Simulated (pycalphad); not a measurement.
Source of the numbers: pycalphad with the COST 507 light-alloy database (1999); pressure 1 atm. These are 1990s assessments: newer ones move some temperatures and phases. Amounts are mole fractions of atoms.

Problem. Give the equilibrium state of B-11.25N (at.%) at 1600 K.

Solution. 
```
T = 1600.00 K, P = 101325 Pa, N = 1 mol of atoms
G = -63383 J/mol, H = 1106 J/mol, S = 40.31 J/(mol K)  (SER reference)
chemical potentials (J/mol): B -36075, N -278816
phase             fraction       x(B)       x(N)
BETA_RHOMBO_B       0.7750     1.0000       none
BN_HP4              0.2250     0.5000     0.5000
```

Problem. Give the equilibrium state of B-11.25N (at.%) at 2800 K.

Solution. liquid, fraction 0.888, with 0.01 N at.%; gas, fraction 0.112, with 99.97 N at.%.

Database names, with the compositions (at.%) that they take in these runs: BN_HP4: B 50 N 50. BETA_RHOMBO_B is β-boron. An entry "none" or "no" means that the model of the phase leaves that element out.
